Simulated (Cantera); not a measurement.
Source: NASA polynomial tables (part measured, part estimated), evaluated in Cantera. Values are per mole of reaction as written; species without (g) are pure solids or liquids, kept so even where they would boil at 1 bar.

Q: Between 300 and 1600 K, where is each reaction favourable under standard conditions?
- OH(g) + Na(g) = NaOH

A: 
- OH(g) + Na(g) = NaOH: ΔG° is -491 kJ at 300 K and -193 kJ at 1600 K; it stays negative (K > 1). ΔH° is -521 kJ and ΔS° -205 J/K at 1600 K.
